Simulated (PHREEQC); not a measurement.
0.23 g of hydrous ferric oxide (600 m²/g; 0.2 weak and 0.005 strong sites per Fe, Dzombak-Morel constants, diffuse double layer) in 1 kg of water with 0.005 mol/kgw of an inert sodium salt and 2.6e-06 mol NaF and 2.8e-06 mol PbCl2, at 25 °C; the pH is set by adding NaOH or the inert anion's acid. Oxygen alone is held at its pressure in air (log pO2 = -0.68). No CO2 enters from the air. No solid was allowed to form.

Computed with PHREEQC (ion-association model, wateq4f.dat).

```csv
pH,F sorbed (%),Pb sorbed (%),surface charge σ (C/m²),surface potential ψ (mV)
4,96.1,49.6,0.183,193
4.75,91.5,94.7,0.110,168
5.12,86.3,98.7,0.082,153
5.88,63.3,99.9,0.042,120
6.25,46.0,100.0,0.029,102
7,15.5,100.0,0.013,62
7.75,3.5,100.0,0.003,21
8.12,1.6,100.0,0.000,0
8.88,0.3,100.0,-0.008,-43
9.25,0.1,100.0,-0.013,-63
10,0.0,100.0,-0.030,-102
```
